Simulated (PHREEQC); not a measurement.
Na2HPO4 is added in steps, without added water, to 1 kg of water holding 0.084 mol HNO3, 0.0012 mol Fe(NO3)3 and 0.0011 mol CuSO4, at 20 °C. Oxygen is held at 0.21 atm. CO2 from the air is kept out. Only these solids could form: Fe(OH)3(a), Strengite, Tenorite, Brochantite, Antlerite, Cu2(OH)3NO3, Cu3(PO4)2:3H2O, Jarosite-Na, Mirabilite, Chalcanthite.

Base run: PHREEQC, ion-association model, wateq4f.dat. Each further column changes one thing. The table gives pH.

```json
[
 {"Na2HPO4 added (mol)": "0", "base": "1.16", "HNO3 from 0.084 to 0.126 mol/kgw": "0.99", "HNO3 replaced by KNO3 at the same molality": "2.72", "no solid may form": "1.16"},
 {"Na2HPO4 added (mol)": "0.027", "base": "1.50", "HNO3 from 0.084 to 0.126 mol/kgw": "(withheld)", "HNO3 replaced by KNO3 at the same molality": "7.63", "no solid may form": "1.52"},
 {"Na2HPO4 added (mol)": "0.063", "base": "2.39", "HNO3 from 0.084 to 0.126 mol/kgw": "1.71", "HNO3 replaced by KNO3 at the same molality": "7.98", "no solid may form": "2.45"},
 {"Na2HPO4 added (mol)": "0.09", "base": "5.21", "HNO3 from 0.084 to 0.126 mol/kgw": "(withheld)", "HNO3 replaced by KNO3 at the same molality": "(withheld)", "no solid may form": "5.48"},
 {"Na2HPO4 added (mol)": "0.117", "base": "6.27", "HNO3 from 0.084 to 0.126 mol/kgw": "3.00", "HNO3 replaced by KNO3 at the same molality": "(withheld)", "no solid may form": "6.29"},
 {"Na2HPO4 added (mol)": "0.153", "base": "6.58", "HNO3 from 0.084 to 0.126 mol/kgw": "5.96", "HNO3 replaced by KNO3 at the same molality": "(withheld)", "no solid may form": "6.58"},
 {"Na2HPO4 added (mol)": "0.18", "base": "6.70", "HNO3 from 0.084 to 0.126 mol/kgw": "6.27", "HNO3 replaced by KNO3 at the same molality": "(withheld)", "no solid may form": "6.70"}
]
```

Task: Some entries are withheld; supply them.

Result: 
- 0.027, HNO3 from 0.084 to 0.126 mol/kgw: 1.20
- 0.09, HNO3 from 0.084 to 0.126 mol/kgw: 2.26
- 0.09, HNO3 replaced by KNO3 at the same molality: 8.11
- 0.117, HNO3 replaced by KNO3 at the same molality: 8.20
- 0.153, HNO3 replaced by KNO3 at the same molality: 8.28
- 0.18, HNO3 replaced by KNO3 at the same molality: 8.33

H3PO4, which wateq4f.dat lacks, is added to it with the constant of phreeqc.dat. The database has no phosphate complexes of Cu. The database's constant for dissolved Cu(OH)2 is higher than later reviews accept. In at least one series the solution becomes supersaturated in solids that the run did not let form, among them Fe(OH)3(a), Strengite, Tenorite, Brochantite, Antlerite. Solids allowed in the column 'HNO3 replaced by KNO3 at the same molality': Fe(OH)3(a), Strengite, Tenorite, Brochantite, Antlerite, Cu2(OH)3NO3, Cu3(PO4)2:3H2O, Jarosite-K, Jarosite-Na, Mirabilite, Chalcanthite.
